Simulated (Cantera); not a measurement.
Standard-state values (1 bar) from the NASA 1993 polynomials, evaluated with Cantera. Values are per mole of reaction as written; species without (g) are pure solids or liquids, kept so even where they would boil at 1 bar. VO: taken at fixed stoichiometry.

Problem. Between 300 and 1598 K, where is each reaction favourable under standard conditions?
- N2O(g) + 2 VO ⇌ 2 N(g) + V2O3
- 3 V + 6 H2O(g) + 4 N(g) ⇌ 4 NH3(g) + 3 VO2(g)

Solution. 
- N2O(g) + 2 VO ⇌ 2 N(g) + V2O3: ΔG° is 477 kJ at 300 K and 321 kJ at 1598 K; it stays positive (K < 1). ΔH° is 517 kJ and ΔS° 123 J/K at 1598 K.
- 3 V + 6 H2O(g) + 4 N(g) ⇌ 4 NH3(g) + 3 VO2(g): ΔG° is -1242 kJ at 300 K and -822 kJ at 1598 K; it stays negative (K > 1). ΔH° is -1375 kJ and ΔS° -346 J/K at 1598 K.
